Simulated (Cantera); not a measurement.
**Thermodynamics of silicon oxide and oxynitride deposition, feed TEOS + CO2 + H2**

Charge: 1 mol TEOS, 22 mol CO2, 0.46 mol H2.

These are equilibrium values from Cantera (NASA tables, ideal gas, pure condensed phases), not measurements of a reactor. Candidate condensed phases: C, C6H6, C7H8, C8H18, H2O, Si, SiC, SiO2; 123 gas species. The feed counts by its element totals alone. The tables hold silica as quartz up to 1696 K and as liquid above; real silica turns to tridymite and cristobalite and melts near 1996 K. The numbers say what is thermodynamically allowed, not how fast it happens.

Stable condensed phases:

```
T in K \ P in Pa
              5     13     36     98    260    710   1900   5100  14000  37000 100000
   1750       A      A      A      A      A      A      A      A      A      A      A
   1650       A      A      A      A      A      A      A      A      A      A      A
   1550       A      A      A      A      A      A      A      A      A      A      A
   1450       A      A      A      A      A      A      A      A      A      A      A
   1350       A      A      A      A      A      A      A      A      A      A      A
   1250       A      A      A      A      A      A      A      A      A      A      A
   1150       A      A      A      A      A      A      A      A      A      A      A
   1050       A      A      A      A      A      A      A      A      A      A      A
    950       A      A      A      A      A      A      A      A      A      A      A
    850       A      A      A      A      A      A      A      A      B      B      B
    750       A      A      A      A      A      B      B      B      B      B      B
```

A: SiO2; B: C + SiO2.
